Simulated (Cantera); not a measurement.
A perfectly stirred reactor is fed with C₂H₄ : O₂ : N₂ = 1 : 4.11 : 25.5 (molar parts), equivalence ratio 0.73, at 3750 Torr; it is adiabatic with a 750 K inlet, and is followed from long to short residence time, starting on the burning branch (τ in s: 0.055, 0.029, 0.015, 0.0078, 0.0041, 0.0021, 0.0011, 0.00059, 0.00031, 0.00016, 8.4e-05).

Computed with Cantera and GRI-Mech 3.0 (53 species, 325 reactions). GRI-Mech 3.0 was tuned for natural gas; its chemistry of ethylene as a main component is partial and can be far from experiment.

x: mole fraction; the columns are a selection and need not sum to one.

```json
[
 {"τ (s)": "0.055", "T (K)": "1932", "x C₂H₄": "2.78e-6", "x O₂": "0.0362", "x HCN": "2.04e-8", "x NO₂": "2.15e-7", "x HCO": "4.23e-9", "x CO₂": "0.0649", "x H₂": "6.33e-5"},
 {"τ (s)": "0.029", "T (K)": "1930", "x C₂H₄": "___", "x O₂": "0.0363", "x HCN": "___", "x NO₂": "1.94e-7", "x HCO": "___", "x CO₂": "0.0647", "x H₂": "___"},
 {"τ (s)": "0.015", "T (K)": "1926", "x C₂H₄": "6.81e-6", "x O₂": "0.0364", "x HCN": "3.19e-8", "x NO₂": "1.80e-7", "x HCO": "1.65e-8", "x CO₂": "0.0645", "x H₂": "0.000126"},
 {"τ (s)": "0.0078", "T (K)": "1921", "x C₂H₄": "1.03e-5", "x O₂": "0.0365", "x HCN": "4.03e-8", "x NO₂": "1.66e-7", "x HCO": "3.33e-8", "x CO₂": "0.0640", "x H₂": "0.000185"},
 {"τ (s)": "0.0041", "T (K)": "1914", "x C₂H₄": "1.53e-5", "x O₂": "0.0368", "x HCN": "5.03e-8", "x NO₂": "1.47e-7", "x HCO": "6.72e-8", "x CO₂": "0.0634", "x H₂": "0.000270"},
 {"τ (s)": "0.0021", "T (K)": "1904", "x C₂H₄": "2.29e-5", "x O₂": "0.0372", "x HCN": "6.34e-8", "x NO₂": "1.24e-7", "x HCO": "1.41e-7", "x CO₂": "0.0624", "x H₂": "0.000399"},
 {"τ (s)": "0.0011", "T (K)": "1889", "x C₂H₄": "___", "x O₂": "0.0378", "x HCN": "___", "x NO₂": "___", "x HCO": "___", "x CO₂": "0.0611", "x H₂": "___"},
 {"τ (s)": "0.00059", "T (K)": "1870", "x C₂H₄": "4.94e-5", "x O₂": "0.0386", "x HCN": "1.08e-7", "x NO₂": "8.07e-8", "x HCO": "5.77e-7", "x CO₂": "0.0593", "x H₂": "0.000800"},
 {"τ (s)": "0.00031", "T (K)": "1844", "x C₂H₄": "7.48e-5", "x O₂": "0.0398", "x HCN": "1.53e-7", "x NO₂": "6.46e-8", "x HCO": "1.17e-6", "x CO₂": "0.0567", "x H₂": "0.00110"},
 {"τ (s)": "0.00016", "T (K)": "1806", "x C₂H₄": "0.000119", "x O₂": "0.0417", "x HCN": "2.25e-7", "x NO₂": "5.09e-8", "x HCO": "2.42e-6", "x CO₂": "0.0530", "x H₂": "0.00148"},
 {"τ (s)": "8.4e-5", "T (K)": "1757", "x C₂H₄": "0.000204", "x O₂": "0.0444", "x HCN": "3.29e-7", "x NO₂": "3.81e-8", "x HCO": "4.85e-6", "x CO₂": "0.0478", "x H₂": "0.00193"}
]
```

**Question.** What belongs in the gaps?

**Answer.** 
- 0.029, x C₂H₄: 4.38e-6
- 0.029, x HCN: 2.53e-8
- 0.029, x HCO: 8.22e-9
- 0.029, x H₂: 8.76e-5
- 0.0011, x C₂H₄: 3.38e-5
- 0.0011, x HCN: 8.13e-8
- 0.0011, x NO₂: 1.00e-7
- 0.0011, x HCO: 2.89e-7
- 0.0011, x H₂: 0.000573
